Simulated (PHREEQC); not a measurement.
Part of a PHREEQC output (ion-association model, wateq4f.dat) (species under 1e-09 mol/kgw left out):

```
Initial solution 1.

-----------------------------Solution composition------------------------------

	Elements           Molality       Moles

	C(4)              3.916e-03   3.916e-03  Equilibrium with CO2(g)
	F                 9.600e-03   9.600e-03
	Si                1.600e-03   1.600e-03

----------------------------Description of solution----------------------------

                                       pH  =   2.561      Charge balance
                                       pe  =   4.000
                        Activity of water  =   1.000
                 Ionic strength (mol/kgw)  =   4.113e-03
                       Mass of water (kg)  =   1.000e+00
                 Total alkalinity (eq/kg)  =  -9.600e-03
                       Total CO2 (mol/kg)  =   3.916e-03
                       Temperature (°C)  =  20.00
                  Electrical balance (eq)  =   2.229e-12
 Percent error, 100*(Cat-|An|)/(Cat+|An|)  =   0.00
                               Iterations  =   9
                                  Total H  = 1.110189e+02
                                  Total O  = 5.551569e+01

----------------------------Distribution of species----------------------------

                                               Log       Log       Log    mole V
   Species          Molality    Activity  Molality  Activity     Gamma  cm³/mol

   H+              2.923e-03   2.745e-03    -2.534    -2.561    -0.027      0.00
   H2O             5.551e+01   9.998e-01     1.744    -0.000     0.000     18.05
C(4)          3.916e-03
   CO2             3.915e-03   3.919e-03    -2.407    -2.407     0.000     (0)
   HCO3-           6.335e-07   5.924e-07    -6.198    -6.227    -0.029     (0)
F             9.600e-03
   HF              1.891e-03   1.893e-03    -2.723    -2.723     0.000     (0)
   SiF6-2          1.190e-03   9.082e-04    -2.924    -3.042    -0.117     (0)
   F-              5.388e-04   5.025e-04    -3.269    -3.299    -0.030     (0)
   H2F2            1.115e-05   1.116e-05    -4.953    -4.952     0.000     (0)
   HF2-            3.752e-06   3.500e-06    -5.426    -5.456    -0.030     (0)
Si            1.600e-03
   SiF6-2          1.190e-03   9.082e-04    -2.924    -3.042    -0.117     (0)
   H4SiO4          4.099e-04   4.103e-04    -3.387    -3.387     0.000     (0)

------------------------------Saturation indices-------------------------------

  Phase               SI** log IAP   log K(293 K,   1 atm)

  Chalcedony        0.22     -3.39   -3.61  SiO2
  CO2(g)           -1.00     -2.41   -1.41  CO2
  Cristobalite      0.27     -3.39   -3.66  SiO2
  H2(g)           -13.12    -16.25   -3.13  H2
  H2O(g)           -1.64     -0.00    1.64  H2O
  O2(g)           -58.67    -61.52   -2.85  O2
  Quartz            0.67     -3.39   -4.06  SiO2
  Silicagel        -0.31     -3.39   -3.07  SiO2
  SiO2(a)          -0.63     -3.39   -2.75  SiO2

**For a gas, SI = log10(fugacity). Fugacity = pressure * phi / 1 atm.
  For ideal gases, phi = 1.
```

Q: What share of the Si does its main species hold, and what mean charge does dissolved Si carry?

A: SiF6-2 holds 74 % of the Si; over all its species the charge per Si is -1.49.

This is a speciation only: nothing precipitates in the calculation. Examples of supersaturated solids here: Quartz (slow to form), Chalcedony (slow to form). Others may be too. SiF6-2 is the database's only silicon fluoride. Rows of some solids may be left out of the saturation table. The pe isn't typed and stays at its default of 4, so the indices of metals, sulfur and redox gases mean little.
